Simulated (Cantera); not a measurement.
A perfectly stirred reactor is fed with 3.90 % C₂H₆, 22.4 % O₂, 73.7 % N₂, equivalence ratio 0.61, at 5.00 bar; it is adiabatic with a 675 K inlet, and is followed from long to short residence time, starting on the burning branch (τ in s: 0.13, 0.057, 0.025, 0.011, 0.0048, 0.0021, 0.00093, 0.00041, 0.00018, 7.9e-05, 3.5e-05, 1.5e-05, 6.7e-06).

Detailed kinetics in Cantera: GRI-Mech 3.0 (53 species, 325 reactions).

x: mole fraction; the columns are a selection and need not sum to one.

```json
[
 {"τ (s)": "0.13", "T (K)": "2116", "x C₂H₆": "8.05e-8", "x O₂": "0.0844", "x NO": "0.00168", "x O": "0.000212", "x HO₂": "3.61e-6", "x H₂": "0.000122"},
 {"τ (s)": "0.057", "T (K)": "2117", "x C₂H₆": "1.79e-7", "x O₂": "0.0848", "x NO": "0.000928", "x O": "0.000224", "x HO₂": "3.70e-6", "x H₂": "0.000130"},
 {"τ (s)": "0.025", "T (K)": "2117", "x C₂H₆": "3.95e-7", "x O₂": "0.0851", "x NO": "0.000494", "x O": "(withheld)", "x HO₂": "3.86e-6", "x H₂": "0.000146"},
 {"τ (s)": "0.011", "T (K)": "2115", "x C₂H₆": "8.48e-7", "x O₂": "0.0852", "x NO": "0.000274", "x O": "(withheld)", "x HO₂": "4.19e-6", "x H₂": "0.000178"},
 {"τ (s)": "0.0048", "T (K)": "2110", "x C₂H₆": "1.76e-6", "x O₂": "0.0853", "x NO": "0.000166", "x O": "(withheld)", "x HO₂": "4.89e-6", "x H₂": "0.000243"},
 {"τ (s)": "0.0021", "T (K)": "2100", "x C₂H₆": "3.50e-6", "x O₂": "0.0855", "x NO": "0.000111", "x O": "(withheld)", "x HO₂": "6.34e-6", "x H₂": "0.000362"},
 {"τ (s)": "0.00093", "T (K)": "2085", "x C₂H₆": "6.68e-6", "x O₂": "0.0859", "x NO": "7.77e-5", "x O": "(withheld)", "x HO₂": "9.05e-6", "x H₂": "0.000557"},
 {"τ (s)": "0.00041", "T (K)": "2062", "x C₂H₆": "1.26e-5", "x O₂": "0.0866", "x NO": "5.38e-5", "x O": "(withheld)", "x HO₂": "1.39e-5", "x H₂": "0.000860"},
 {"τ (s)": "0.00018", "T (K)": "2026", "x C₂H₆": "2.43e-5", "x O₂": "0.0879", "x NO": "3.55e-5", "x O": "(withheld)", "x HO₂": "2.23e-5", "x H₂": "0.00130"},
 {"τ (s)": "7.9e-5", "T (K)": "1974", "x C₂H₆": "4.96e-5", "x O₂": "0.0903", "x NO": "2.21e-5", "x O": "(withheld)", "x HO₂": "3.70e-5", "x H₂": "0.00188"},
 {"τ (s)": "3.5e-5", "T (K)": "1895", "x C₂H₆": "0.000118", "x O₂": "0.0954", "x NO": "1.18e-5", "x O": "(withheld)", "x HO₂": "6.67e-5", "x H₂": "0.00264"},
 {"τ (s)": "1.5e-5", "T (K)": "675", "x C₂H₆": "0.0390", "x O₂": "0.224", "x NO": "<1e-12", "x O": "<1e-12", "x HO₂": "<1e-12", "x H₂": "<1e-12"},
 {"τ (s)": "6.7e-6", "T (K)": "675", "x C₂H₆": "0.0390", "x O₂": "0.224", "x NO": "<1e-12", "x O": "<1e-12", "x HO₂": "<1e-12", "x H₂": "<1e-12"}
]
```

Fill in the missing entries.


- 0.025, x O: 0.000248
- 0.011, x O: 0.000295
- 0.0048, x O: 0.000392
- 0.0021, x O: 0.000571
- 0.00093, x O: 0.000865
- 0.00041, x O: 0.00131
- 0.00018, x O: 0.00191
- 7.9e-5, x O: 0.00255
- 3.5e-5, x O: 0.00283
